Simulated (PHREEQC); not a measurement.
PHREEQC input (ion-association model, phreeqc.dat):

```
SOLUTION 1
  temp 53
  units mol/kgw
  pH 7 charge
  N(5) 0.0064068
  Pb 0.0032
  Br 0.0052
  K 0.0052
  Cu(2) 3.4e-06
END
```

Output (species under 1e-08 mol/kgw left out):

```
Initial solution 1.

-----------------------------Solution composition------------------------------

	Elements           Molality       Moles

	Br                5.200e-03   5.200e-03
	Cu(2)             3.400e-06   3.400e-06
	K                 5.200e-03   5.200e-03
	N(5)              6.407e-03   6.407e-03
	Pb                3.200e-03   3.200e-03

----------------------------Description of solution----------------------------

                                       pH  =   5.245      Charge balance
                                       pe  =   4.000
    Specific Conductance (µS/cm,  53°C)  = 2356
                        Density (g/cm³)  =   0.98798
                               Volume (L)  =   1.01386
                        Activity of water  =   1.000
                 Ionic strength (mol/kgw)  =   1.331e-02
                       Mass of water (kg)  =   1.000e+00
                 Total alkalinity (eq/kg)  =  -1.087e-18
                       Temperature (°C)  =  53.00
                  Electrical balance (eq)  =   2.636e-18
 Percent error, 100*(Cat-|An|)/(Cat+|An|)  =   0.00
                               Iterations  =   9
                                  Total H  = 1.110124e+02
                                  Total O  = 5.552544e+01

----------------------------Distribution of species----------------------------

                                               Log       Log       Log    mole V
   Species          Molality    Activity  Molality  Activity     Gamma  cm³/mol

   H+              6.328e-06   5.691e-06    -5.199    -5.245    -0.046      0.00
   OH-             1.301e-08   1.147e-08    -7.886    -7.941    -0.055     -3.71
   H2O             5.551e+01   9.997e-01     1.744    -0.000     0.000     18.26
Br            5.200e-03
   Br-             4.589e-03   4.037e-03    -2.338    -2.394    -0.056     25.20
   PbBr+           6.097e-04   5.391e-04    -3.215    -3.268    -0.053     (0)
   PbBr2           6.686e-07   6.706e-07    -6.175    -6.174     0.001     (0)
Cu(2)         3.400e-06
   Cu+2            3.394e-06   2.133e-06    -5.469    -5.671    -0.202    -26.89
K             5.200e-03
   K+              5.200e-03   4.587e-03    -2.284    -2.338    -0.054      9.72
N(5)          6.407e-03
   NO3-            6.269e-03   5.515e-03    -2.203    -2.258    -0.056     31.40
   PbNO3+          1.378e-04   1.219e-04    -3.861    -3.914    -0.053     (0)
Pb            3.200e-03
   Pb+2            2.445e-03   1.494e-03    -2.612    -2.826    -0.214    -15.69
   PbBr+           6.097e-04   5.391e-04    -3.215    -3.268    -0.053     (0)
   PbNO3+          1.378e-04   1.219e-04    -3.861    -3.914    -0.053     (0)
   PbOH+           5.788e-06   5.117e-06    -5.238    -5.291    -0.053     (0)
   PbBr2           6.686e-07   6.706e-07    -6.175    -6.174     0.001     (0)
   Pb2OH+3         5.184e-07   1.711e-07    -6.285    -6.767    -0.481     (0)

------------------------------Saturation indices-------------------------------

  Phase               SI** log IAP   log K(326 K,   1 atm)

  H2(g)           -18.61    -21.75   -3.14  H2
  H2O(g)           -0.85     -0.00    0.85  H2O
  O2(g)           -37.58    -40.62   -3.04  O2
  Pb(OH)2           0.39      7.66    7.27  Pb(OH)2

**For a gas, SI = log10(fugacity). Fugacity = pressure * phi / 1 atm.
  For ideal gases, phi = 1.
```

No solid was allowed to form. The solution is supersaturated, for example in Pb(OH)2, so a real one may precipitate; this is no full list. Away from 25 °C the constants follow the database's enthalpies or fits; those with neither stay at their 25 °C values. Rows of some solids may be left out of the saturation table. The pe isn't typed and stays at its default of 4, so the indices of metals, sulfur and redox gases mean little. The printed conductance leaves out ions that have no diffusion coefficient in the database. Solids whose constants lack an enthalpy keep their 25 °C log K in the table.
